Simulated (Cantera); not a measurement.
An adiabatic, constant-volume homogeneous reactor starts with C2H4 : O2 : N2 = 1 : 1.2 : 9.36 (molar parts), equivalence ratio 2.5, at 1400 K and 1130 Torr.

Computed with Cantera and GRI-Mech 3.0 (53 species, 325 reactions). GRI-Mech 3.0 was tuned for natural gas; its chemistry of ethylene as a main component is partial and can be far from experiment.

Q: Predict: time of steepest temperature rise; temperature at 5.00 s; equilibrium temperature; x(O2) at 5.00 s; x(HCO) at 5.00 s; x(CH2O) at 5.00 s; x(H) at 5.00 s; x(CO) at 5.00 s.

A: 
```json
{
 "time_of_steepest_temperature_rise": "43.2 µs",
 "temperature at 5.00 s": "2418 K",
 "equilibrium_temperature": "2418 K",
 "x(O2) at 5.00 s": "2.15e-7 (gas-phase equilibrium 2.15e-7)",
 "x(HCO) at 5.00 s": "2.46e-7 (gas-phase equilibrium 2.46e-7)",
 "x(CH2O) at 5.00 s": "2.13e-8 (gas-phase equilibrium 2.13e-8)",
 "x(H) at 5.00 s": "0.00353 (gas-phase equilibrium 0.00353)",
 "x(CO) at 5.00 s": "0.145 (gas-phase equilibrium 0.145)"
}
```
